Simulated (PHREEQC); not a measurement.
PHREEQC input (ion-association model, phreeqc.dat):

```
SOLUTION 1
  temp 20
  units mol/kgw
  pH 7 charge
  Cl 0.196
  Ca 0.098
  S(6) 0.000433
  Na 0.000106
  Mg 0.00038
END
```

Output (species under 1e-12 mol/kgw left out):

```
Initial solution 1.

-----------------------------Solution composition------------------------------

	Elements           Molality       Moles

	Ca                9.800e-02   9.800e-02
	Cl                1.960e-01   1.960e-01
	Mg                3.800e-04   3.800e-04
	Na                1.060e-04   1.060e-04
	S(6)              4.330e-04   4.330e-04

----------------------------Description of solution----------------------------

                                       pH  =   6.941      Charge balance
                                       pe  =   4.000
    Specific Conductance (µS/cm,  20°C)  = 16112
                        Density (g/cm³)  =   1.00719
                               Volume (L)  =   1.00372
                        Activity of water  =   0.995
                 Ionic strength (mol/kgw)  =   2.947e-01
                       Mass of water (kg)  =   1.000e+00
                 Total alkalinity (eq/kg)  =  -1.126e-17
                       Temperature (°C)  =  20.00
                  Electrical balance (eq)  =  -4.449e-14
 Percent error, 100*(Cat-|An|)/(Cat+|An|)  =  -0.00
                               Iterations  =   5
                                  Total H  = 1.110124e+02
                                  Total O  = 5.550795e+01

----------------------------Distribution of species----------------------------

                                               Log       Log       Log    mole V
   Species          Molality    Activity  Molality  Activity     Gamma  cm³/mol

   H+              1.462e-07   1.146e-07    -6.835    -6.941    -0.106      0.00
   OH-             8.773e-08   5.942e-08    -7.057    -7.226    -0.169     -3.55
   H2O             5.551e+01   9.950e-01     1.744    -0.002     0.000     18.05
Ca            9.800e-02
   Ca+2            9.777e-02   2.868e-02    -1.010    -1.542    -0.533    -17.18
   CaSO4           2.329e-04   2.492e-04    -3.633    -3.603     0.029      7.30
   CaOH+           5.615e-08   4.131e-08    -7.251    -7.384    -0.133     (0)
   CaHSO4+         2.383e-10   1.753e-10    -9.623    -9.756    -0.133     (0)
Cl            1.960e-01
   Cl-             1.960e-01   1.350e-01    -0.708    -0.870    -0.162     18.36
Mg            3.800e-04
   Mg+2            3.788e-04   1.209e-04    -3.422    -3.918    -0.496    -20.64
   MgSO4           1.179e-06   1.262e-06    -5.928    -5.899     0.029      5.63
   MgOH+           3.226e-09   2.406e-09    -8.491    -8.619    -0.127     (0)
Na            1.060e-04
   Na+             1.060e-04   7.767e-05    -3.975    -4.110    -0.135     -1.08
   NaSO4-          2.642e-08   1.914e-08    -7.578    -7.718    -0.140     18.53
S(6)          4.330e-04
   CaSO4           2.329e-04   2.492e-04    -3.633    -3.603     0.029      7.30
   SO4-2           1.989e-04   5.077e-05    -3.701    -4.294    -0.593     15.64
   MgSO4           1.179e-06   1.262e-06    -5.928    -5.899     0.029      5.63
   NaSO4-          2.642e-08   1.914e-08    -7.578    -7.718    -0.140     18.53
   HSO4-           6.911e-10   5.085e-10    -9.160    -9.294    -0.133     40.35
   CaHSO4+         2.383e-10   1.753e-10    -9.623    -9.756    -0.133     (0)

------------------------------Saturation indices-------------------------------

  Phase               SI** log IAP   log K(293 K,   1 atm)

  Gypsum           -1.26     -5.84   -4.58  CaSO4:2H2O
  H2(g)           -21.92    -25.01   -3.09  H2
  H2O(g)           -1.64     -0.00    1.63  H2O
  Halite           -6.55     -4.98    1.57  NaCl
  O2(g)           -41.15    -44.01   -2.85  O2

**For a gas, SI = log10(fugacity). Fugacity = pressure * phi / 1 atm.
  For ideal gases, phi = 1.
```

This is a speciation only: nothing precipitates in the calculation. Complexes and solids missing from the database can't appear. Rows of some solids may be left out of the saturation table. The pe isn't typed and stays at its default of 4, so the indices of metals, sulfur and redox gases mean little.
